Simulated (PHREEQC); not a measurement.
PHREEQC input (ion-association model, wateq4f.dat):

```
SOLUTION 1
  temp 25
  units mol/kgw
  pH 7 charge
  S(6) 0.00095
  Na 0.29095
  C(4) 0.2
  K 0.4
  Al 0.29
END
```

Output (species under 1e-10 mol/kgw left out):

```
Initial solution 1.

-----------------------------Solution composition------------------------------

	Elements           Molality       Moles

	Al                2.900e-01   2.900e-01
	C(4)              2.000e-01   2.000e-01
	K                 4.000e-01   4.000e-01
	Na                2.909e-01   2.909e-01
	S(6)              9.500e-04   9.500e-04

----------------------------Description of solution----------------------------

                                       pH  =  11.268      Charge balance
                                       pe  =   4.000
                        Activity of water  =   0.981
                 Ionic strength (mol/kgw)  =   7.113e-01
                       Mass of water (kg)  =   1.000e+00
                 Total alkalinity (eq/kg)  =   1.559e+00
                       Total CO2 (mol/kg)  =   2.000e-01
                       Temperature (°C)  =  25.00
                  Electrical balance (eq)  =   2.901e-11
 Percent error, 100*(Cat-|An|)/(Cat+|An|)  =   0.00
                               Iterations  =  12
                                  Total H  = 1.121794e+02
                                  Total O  = 5.727303e+01

----------------------------Distribution of species----------------------------

                                               Log       Log       Log    mole V
   Species          Molality    Activity  Molality  Activity     Gamma  cm³/mol

   OH-             3.010e-03   1.821e-03    -2.521    -2.740    -0.218     (0)
   H2O             5.551e+01   9.814e-01     1.744    -0.008     0.000     18.07
Al            2.900e-01
   Al(OH)4-        2.900e-01   1.866e-01    -0.538    -0.729    -0.191     (0)
   Al(OH)3         4.621e-07   5.444e-07    -6.335    -6.264     0.071     (0)
C(4)          2.000e-01
   CO3-2           1.082e-01   2.213e-02    -0.966    -1.655    -0.689     (0)
   NaCO3-          8.784e-02   5.907e-02    -1.056    -1.229    -0.172     (0)
   HCO3-           3.786e-03   2.546e-03    -2.422    -2.594    -0.172     (0)
   NaHCO3          1.742e-04   2.052e-04    -3.759    -3.688     0.071     (0)
   CO2             2.672e-08   3.147e-08    -7.573    -7.502     0.071     (0)
K             4.000e-01
   K+              3.997e-01   2.478e-01    -0.398    -0.606    -0.208     (0)
   KSO4-           2.651e-04   1.783e-04    -3.577    -3.749    -0.172     (0)
Na            2.909e-01
   Na+             2.028e-01   1.434e-01    -0.693    -0.844    -0.151     (0)
   NaCO3-          8.784e-02   5.907e-02    -1.056    -1.229    -0.172     (0)
   NaHCO3          1.742e-04   2.052e-04    -3.759    -3.688     0.071     (0)
   NaSO4-          1.094e-04   7.357e-05    -3.961    -4.133    -0.172     (0)
S(6)          9.500e-04
   SO4-2           5.755e-04   1.024e-04    -3.240    -3.990    -0.750     (0)
   KSO4-           2.651e-04   1.783e-04    -3.577    -3.749    -0.172     (0)
   NaSO4-          1.094e-04   7.357e-05    -3.961    -4.133    -0.172     (0)

------------------------------Saturation indices-------------------------------

  Phase               SI** log IAP   log K(298 K,   1 atm)

  Al(OH)3(a)       -0.12     10.68   10.80  Al(OH)3
  AlumK           -26.62    -31.79   -5.17  KAl(SO4)2:12H2O
  Alunite          -8.94    -10.34   -1.40  KAl3(SO4)2(OH)6
  Basaluminite     -6.50     16.20   22.70  Al4(OH)10SO4
  Boehmite          2.10     10.68    8.58  AlOOH
  CO2(g)           -6.03     -7.50   -1.47  CO2
  Diaspore          3.81     10.68    6.88  AlOOH
  Gibbsite          2.57     10.68    8.11  Al(OH)3
  H2(g)           -30.54    -33.69   -3.15  H2
  H2O(g)           -1.52     -0.01    1.51  H2O
  Jurbanite       -12.60    -15.83   -3.23  AlOHSO4
  Mirabilite       -4.64     -5.76   -1.11  Na2SO4:10H2O
  Nahcolite        -2.89     -3.44   -0.55  NaHCO3
  Natron           -2.11     -3.42   -1.31  Na2CO3:10H2O
  O2(g)           -22.13    -25.02   -2.89  O2
  Thenardite       -5.50     -5.68   -0.18  Na2SO4
  Thermonatrite    -3.48     -3.35    0.12  Na2CO3:H2O
  Trona            -6.00     -6.80   -0.80  NaHCO3:Na2CO3:2H2O

**For a gas, SI = log10(fugacity). Fugacity = pressure * phi / 1 atm.
  For ideal gases, phi = 1.
```

This is a speciation only: nothing precipitates in the calculation. Saturation is exceeded, for instance for Boehmite (slow to form), Gibbsite (slow to form); the values hold only as long as no solid forms. Ionic strength above about 0.7 mol/kgw puts this run outside the model's range. Rows of some solids may be left out of the saturation table. The pe isn't typed and stays at its default of 4, so the indices of metals, sulfur and redox gases mean little.
